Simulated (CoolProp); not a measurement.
CHF3 (R23) at 363.01 K and 9.57 MPa is throttled through a valve to 0.973 MPa with no heat exchange. Each further row changes one setting.

The numbers come from the reference Helmholtz-energy equation of state, Penoncello 2003 in CoolProp.

```
case                       temperature change (K)  final density (kg/m³)
-------------------------  ----------------------  ---------------------
as stated                                   -79.9                   32.0
outlet pressure 0.292 MPa                   -90.8                   9.32
outlet pressure 1.26 MPa                    -75.6                   41.9
```
